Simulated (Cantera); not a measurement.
Standard-state values (1 bar) from the NASA 1993 polynomials, evaluated with Cantera. Values are per mole of reaction as written; species without (g) are pure solids or liquids, kept so even where they would boil at 1 bar.

Problem. Between 300 and 2798 K, where is each reaction favourable under standard conditions?
- H2(g) + K2S ⇌ H2S(g) + 2 K(g)

Solution. 
- H2(g) + K2S ⇌ H2S(g) + 2 K(g): ΔG° is 450 kJ at 300 K and -77 kJ at 2798 K; it changes sign between 300 and 2623 K. ΔH° is 409 kJ and ΔS° 174 J/K at 2798 K.
